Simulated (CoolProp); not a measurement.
A single-stage vapour-compression cycle with the fluid: evaporating at 270.15 K (dew point), condensing at 318.15 K (bubble point), superheat 10 K, subcooling 8 K, compressor efficiency 0.6, no pressure losses. The same conditions are run with several fluids, on thermodynamics alone (safety and materials aside).

Model: reference Helmholtz-energy equation of state of each fluid (R124: de Vries 1995; R152A: Outcalt 1996; isopentane: Lemmon 2006; R1233zd(E): Akasaka 2022; R245ca: Zhou 2016; isobutene: Lemmon 2005), in CoolProp.

```tsv
fluid	cooling COP	pressure ratio	discharge temperature (K)	refrigerating effect (kJ/kg)	volumetric capacity (kJ/m³)
R124	(withheld)	4.68	(withheld)	124	(withheld)
R152A	2.89	4.38	368.8	250	1800
isopentane	2.98	5.84	340.4	292	278
R1233zd(E)	2.99	5.95	352.0	165	(withheld)
R245ca	2.97	6.96	346.5	174	299
isobutene	2.95	4.54	349.5	310	920
```

**Question.** What belongs in the gaps?

**Answer.** 
- R124, cooling COP: 2.88
- R124, discharge temperature (K): 345.2
- R124, volumetric capacity (kJ/m³): 1110
- R1233zd(E), volumetric capacity (kJ/m³): 400
